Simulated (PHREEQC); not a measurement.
PHREEQC input (ion-association model, phreeqc.dat):

```
SOLUTION 1
  temp 20
  units mmol/kgw
  pH 7 charge
  N(5) 18.4
  Pb 9.2
END
```

Output (species under 1e-10 mol/kgw left out):

```
Initial solution 1.

-----------------------------Solution composition------------------------------

	Elements           Molality       Moles

	N(5)              1.840e-02   1.840e-02
	Pb                9.200e-03   9.200e-03

----------------------------Description of solution----------------------------

                                       pH  =   4.966      Charge balance
                                       pe  =   4.000
    Specific Conductance (µS/cm,  20°C)  = 1816
                        Density (g/cm³)  =   1.00086
                               Volume (L)  =   1.00218
                        Activity of water  =   1.000
                 Ionic strength (mol/kgw)  =   2.536e-02
                       Mass of water (kg)  =   1.000e+00
                 Total alkalinity (eq/kg)  =   8.260e-14
                       Temperature (°C)  =  20.00
                  Electrical balance (eq)  =   1.317e-12
 Percent error, 100*(Cat-|An|)/(Cat+|An|)  =   0.00
                               Iterations  =   7
                                  Total H  = 1.110125e+02
                                  Total O  = 5.556143e+01

----------------------------Distribution of species----------------------------

                                               Log       Log       Log    mole V
   Species          Molality    Activity  Molality  Activity     Gamma  cm³/mol

   H+              1.228e-05   1.083e-05    -4.911    -4.966    -0.055      0.00
   OH-             7.393e-10   6.320e-10    -9.131    -9.199    -0.068     -4.19
   H2O             5.551e+01   9.995e-01     1.744    -0.000     0.000     18.05
N(5)          1.840e-02
   NO3-            1.728e-02   1.472e-02    -1.762    -1.832    -0.070     29.10
   PbNO3+          1.117e-03   9.599e-04    -2.952    -3.018    -0.066     (0)
Pb            9.200e-03
   Pb+2            8.068e-03   4.408e-03    -2.093    -2.356    -0.263    -15.14
   PbNO3+          1.117e-03   9.599e-04    -2.952    -3.018    -0.066     (0)
   PbOH+           9.230e-06   7.935e-06    -5.035    -5.100    -0.066     (0)
   Pb2OH+3         3.051e-06   7.831e-07    -5.516    -6.106    -0.591     (0)
   Pb(OH)2         2.834e-10   2.850e-10    -9.548    -9.545     0.003     (0)

------------------------------Saturation indices-------------------------------

  Phase               SI** log IAP   log K(293 K,   1 atm)

  H2(g)           -17.97    -21.06   -3.09  H2
  H2O(g)           -1.63     -0.00    1.63  H2O
  O2(g)           -49.05    -51.90   -2.85  O2
  Pb(OH)2          -0.75      7.57    8.32  Pb(OH)2

**For a gas, SI = log10(fugacity). Fugacity = pressure * phi / 1 atm.
  For ideal gases, phi = 1.
```

This is a speciation only: nothing precipitates in the calculation. Rows of some solids may be left out of the saturation table. The pe isn't typed and stays at its default of 4, so the indices of metals, sulfur and redox gases mean little. The printed conductance leaves out ions that have no diffusion coefficient in the database.
